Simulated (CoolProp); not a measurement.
The fluid at 293.15 K and 15.7 MPa flows at 0.99 m/s in a round tube of 25 mm bore and 45 µm roughness, fully developed (64/Re and Nu = 3.66 if laminar; Colebrook and Gnielinski if turbulent). The same conditions are run with several fluids, on thermodynamics alone (safety and materials aside).

Values from CoolProp's reference Helmholtz-energy equation of state of each fluid (n-dodecane: Lemmon 2004; R125: Lemmon 2005; CH2F2 (R32): Tillner-Roth 1997; R1234yf: Lemmon 2022; R13: Platzer 1990). The equations of Platzer and Polt are older, rougher fits.

| fluid | Reynolds number | Darcy friction factor | pressure drop (Pa/m) | heat-transfer coefficient (W/(m² K)) | mass flow (kg/h) |
|---|---|---|---|---|---|
| n-dodecane | … | 0.0332 | 495 | 804 | 1330 |
| R125 | … | … | … | 2470 | 2340 |
| CH2F2 (R32) | 176000 | … | 488 | 4050 | 1830 |
| R1234yf | 140000 | … | 559 | … | … |
| R13 | 251000 | 0.0235 | 551 | 2470 | 2090 |

**Question.** Some entries are withheld; supply them.

**Answer.** 
- n-dodecane, Reynolds number: 10500
- R125, Reynolds number: 154000
- R125, Darcy friction factor: 0.0240
- R125, pressure drop (Pa/m): 628
- CH2F2 (R32), Darcy friction factor: 0.0239
- R1234yf, Darcy friction factor: 0.0241
- R1234yf, heat-transfer coefficient (W/(m² K)): 2310
- R1234yf, mass flow (kg/h): 2070

Transport values come from each fluid's own correlations; those of CH2F2 (R32), R1234yf, R13 are estimates that may be off by 10 % or more.
